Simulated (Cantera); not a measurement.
Source: NASA polynomial tables (part measured, part estimated), evaluated in Cantera. Values are per mole of reaction as written; species without (g) are pure solids or liquids, kept so even where they would boil at 1 bar.

1.333 Fe + O₂(g) ⇌ 0.6667 Fe₂O₃, with ΔH° = -550.2 kJ and ΔS° = -183.3 J/K at 300 K.

Q: How far is the shortcut ΔG° ≈ ΔH°(300 K) − T·ΔS°(300 K) from the full temperature-dependent value at 925, 1000, 1075, 1150, 1225, 1300, 1375, 1450 K?

A: 
| T (K) | shortcut (kJ) | full (kJ) | difference (kJ) | difference in log10 K | condensed phases |
|---|---|---|---|---|---|
| 925 | -380.7 | -386.8 | 6.1 | -0.35 | Fe(α), Fe₂O₃(s) |
| 1000 | -366.9 | -374.5 | 7.6 | -0.40 | Fe(α), Fe₂O₃(s) |
| 1075 | -353.2 | -362.2 | 9.0 | -0.44 | Fe(α), Fe₂O₃(s) |
| 1150 | -339.4 | -349.7 | 10.3 | -0.47 | Fe(α), Fe₂O₃(s) |
| 1225 | -325.7 | -337.3 | 11.6 | -0.50 | Fe(γ), Fe₂O₃(s) |
| 1300 | -311.9 | -324.9 | 13.0 | -0.52 | Fe(γ), Fe₂O₃(s) |
| 1375 | -298.2 | -312.6 | 14.4 | -0.55 | Fe(γ), Fe₂O₃(s) |
| 1450 | -284.5 | -300.3 | 15.8 | -0.57 | Fe(γ), Fe₂O₃(s) |
The shortcut ignores heat capacities and the phase changes listed.
